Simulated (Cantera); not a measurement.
A closed system holds: 1 mol C2F6, 0.43 mol Si, held at 1473 K and 31.0 mbar.

Equilibrium computed with Cantera from the NASA thermochemical tables; the gas is ideal and each condensed phase is pure. Candidate condensed phases: C, Si, SiC; 23 gas species. The feed counts by its element totals alone. Gases not in the tables: C2F6 and larger saturated fluorocarbons. Kinetics and transport are ignored.

Base state: CF4 0.713, SiF4 0.287, CF2 0.000136, CF3 4.16e-5, F 1.54e-5 (mole fractions); condensed: C(graphite).

### Question
What changes in the equilibrium state with this change: temperature from 1473 K to 2748.15 K?

### Answer
| species | before | after |
|---|---|---|
| F | 1.54e-5 | 0.590 |
| CF2 | 0.000136 | 0.251 |
| SiF4 | 0.287 | 0.111 |
| CF4 | 0.713 | 0.00210 |
| CF | 1.98e-9 | 0.0384 |
| C3 | <1e-9 | 0.000532 |
| C | <1e-9 | 0.000119 |
| SiF3 | 3.83e-8 | 0.00384 |
| C2F2 | <1e-9 | 6.46e-5 |
| C(graphite), mol | 0.930 | 0.890 |
The tables' values for SiF3, SiF2 are old estimates; treat these amounts as uncertain.

### Question
What changes in the equilibrium state with this change: Si from 0.43 to 0.071 mol?

### Answer
```tsv
species	before	after
CF4	0.713	0.952
SiF4	0.287	0.0473
CF2	0.000136	0.000157
CF3	4.16e-5	5.16e-5
F	1.54e-5	1.66e-5
C(graphite), mol	0.930	0.571
```
